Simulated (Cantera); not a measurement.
Source: NASA polynomial tables (part measured, part estimated), evaluated in Cantera. Values are per mole of reaction as written; species without (g) are pure solids or liquids, kept so even where they would boil at 1 bar. VN, VO: taken at fixed stoichiometry.

Between 300 and 2075 K, where is each reaction favourable under standard conditions?
- 2 VO + 2 OH(g) = H₂(g) + V₂O₄
- VO + NO(g) + 2 H(g) = VN + 2 OH(g)


- 2 VO + 2 OH(g) = H₂(g) + V₂O₄: ΔG° is -579 kJ at 300 K and -281 kJ at 2075 K; it stays negative (K > 1). ΔH° is -614 kJ and ΔS° -161 J/K at 2075 K.
- VO + NO(g) + 2 H(g) = VN + 2 OH(g): ΔG° is -212 kJ at 300 K and -35 kJ at 2075 K; it stays negative (K > 1). ΔH° is -324 kJ and ΔS° -139 J/K at 2075 K.
